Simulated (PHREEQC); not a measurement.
PHREEQC input (ion-association model, phreeqc.dat):

```
SOLUTION 1
  temp 75
  units mmol/kgw
  pH 7 charge
  Cl 4.96
  N(-3) 4.4
  S(6) 2.3
  Na 4.6
  K 0.56
  C(4) 1 CO2(g) -1
END
```

Output (species under 1e-08 mol/kgw left out):

```
Initial solution 1.

-----------------------------Solution composition------------------------------

	Elements           Molality       Moles

	C(4)              1.368e-03   1.368e-03  Equilibrium with CO2(g)
	Cl                4.960e-03   4.960e-03
	K                 5.600e-04   5.600e-04
	N(-3)             4.400e-03   4.400e-03
	Na                4.600e-03   4.600e-03
	S(6)              2.300e-03   2.300e-03

----------------------------Description of solution----------------------------

                                       pH  =   4.666      Charge balance
                                       pe  =   4.000
    Specific Conductance (µS/cm,  75°C)  = 2818
                        Density (g/cm³)  =   0.97524
                               Volume (L)  =   1.02607
                        Activity of water  =   1.000
                 Ionic strength (mol/kgw)  =   1.162e-02
                       Mass of water (kg)  =   1.000e+00
                 Total alkalinity (eq/kg)  =  -9.406e-16
                       Total CO2 (mol/kg)  =   1.368e-03
                       Temperature (°C)  =  75.00
                  Electrical balance (eq)  =   6.886e-15
 Percent error, 100*(Cat-|An|)/(Cat+|An|)  =   0.00
                               Iterations  =   7
                                  Total H  = 1.110301e+02
                                  Total O  = 5.551819e+01

----------------------------Distribution of species----------------------------

                                               Log       Log       Log    mole V
   Species          Molality    Activity  Molality  Activity     Gamma  cm³/mol

   H+              2.397e-05   2.157e-05    -4.620    -4.666    -0.046      0.00
   OH-             1.077e-08   9.513e-09    -7.968    -8.022    -0.054     -4.31
   H2O             5.551e+01   9.997e-01     1.744    -0.000     0.000     18.48
C(4)          1.368e-03
   CO2             1.334e-03   1.338e-03    -2.875    -2.874     0.001     37.08
   HCO3-           3.321e-05   2.954e-05    -4.479    -4.530    -0.051     25.76
   (CO2)2          1.136e-07   1.139e-07    -6.945    -6.944     0.001     74.15
   NaHCO3          5.259e-08   5.273e-08    -7.279    -7.278     0.001      1.80
Cl            4.960e-03
   Cl-             4.960e-03   4.385e-03    -2.305    -2.358    -0.054     17.68
K             5.600e-04
   K+              5.491e-04   4.851e-04    -3.260    -3.314    -0.054      9.98
   KSO4-           1.088e-05   9.676e-06    -4.963    -5.014    -0.051     34.11
N(-3)         4.400e-03
   NH4+            4.324e-03   3.802e-03    -2.364    -2.420    -0.056     18.10
   NH4SO4-         7.442e-05   6.587e-05    -4.128    -4.181    -0.053     46.43
   NH3             2.021e-06   2.026e-06    -5.694    -5.693     0.001     24.50
Na            4.600e-03
   Na+             4.560e-03   4.045e-03    -2.341    -2.393    -0.052      0.11
   NaSO4-          4.021e-05   3.576e-05    -4.396    -4.447    -0.051     10.46
   NaHCO3          5.259e-08   5.273e-08    -7.279    -7.278     0.001      1.80
S(6)          2.300e-03
   SO4-2           2.163e-03   1.345e-03    -2.665    -2.871    -0.206     15.79
   NH4SO4-         7.442e-05   6.587e-05    -4.128    -4.181    -0.053     46.43
   NaSO4-          4.021e-05   3.576e-05    -4.396    -4.447    -0.051     10.46
   HSO4-           1.133e-05   1.003e-05    -4.946    -4.999    -0.053     41.45
   KSO4-           1.088e-05   9.676e-06    -4.963    -5.014    -0.051     34.11

------------------------------Saturation indices-------------------------------

  Phase               SI** log IAP   log K(348 K,   1 atm)

  CO2(g)           -1.00     -2.87   -1.87  CO2	 Pressure   0.1 atm, phi 1.000
  H2(g)           -17.53    -20.67   -3.13  H2
  H2O(g)           -0.42     -0.00    0.42  H2O
  Halite           -6.36     -4.75    1.60  NaCl
  NH3(g)           -6.62     -5.69    0.93  NH3
  O2(g)           -34.13    -37.23   -3.10  O2
  Sylvite          -6.79     -5.67    1.11  KCl

**For a gas, SI = log10(fugacity). Fugacity = pressure * phi / 1 atm.
  For ideal gases, phi = 1.
```

No solid was allowed to form. Away from 25 °C the constants follow the database's enthalpies or fits; those with neither stay at their 25 °C values. Rows of some solids may be left out of the saturation table. The pe isn't typed and stays at its default of 4, so the indices of metals, sulfur and redox gases mean little. Solids whose constants lack an enthalpy keep their 25 °C log K in the table.
